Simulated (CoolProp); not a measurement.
A single-stage vapour-compression cycle with the fluid: evaporating at 194.15 K (dew point), condensing at 218.15 K (bubble point), superheat 2 K, subcooling 5 K, compressor efficiency 0.9, no pressure losses. The same conditions are run with several fluids, on thermodynamics alone (safety and materials aside).

Values from CoolProp's reference Helmholtz-energy equation of state of each fluid (ethane: Bücker 2006; CHF3 (R23): Penoncello 2003; R13: Platzer 1990; R125: Lemmon 2005; CH3F (R41): Lemmon 2006; propylene: Lemmon 2013). The equations of Platzer and Polt are older, rougher fits.

Problem. Rank ethane, CHF3 (R23), R13, R125, CH3F (R41), propylene by cooling COP, highest first.

Solution. R125 (6.85), propylene (6.79), R13 (6.73), ethane (6.69), CHF3 (R23) (6.62), CH3F (R41) (6.55)

```csv
fluid,pressure ratio,discharge temperature (K),refrigerating effect (kJ/kg),volumetric capacity (kJ/m³)
ethane,2.78,244.2,431,1380
CHF3 (R23),3.23,250.6,214,1160
R13,2.99,237.0,132,1020
R125,4.29,233.9,161,198
CH3F (R41),3.23,264.3,451,959
propylene,3.84,247.9,434,211
```
